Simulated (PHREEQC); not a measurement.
Dissolve 0.2 mol/kgw CuSO4, 0.047 mol/kgw H3AsO4 and 0.0012 mol/kgw NaHCO3 at 86 °C. Closed to the air; pH follows from the charge balance.

All values are PHREEQC results (ion-association model, wateq4f.dat), not measurements.

No solid was allowed to form.

### Question
Order these S species by the share of S that they hold, largest first: SO4-2, HSO4-, CuSO4.

### Answer
CuSO4 (47 %), SO4-2 (39 %), HSO4- (13 %)

The pH is 2.61 and the ionic strength 0.399 mol/kgw. Species that the database lacks are ignored. Away from 25 °C the constants follow the database's enthalpies or fits; those with neither stay at their 25 °C values. The database has no arsenate complexes of Cu.
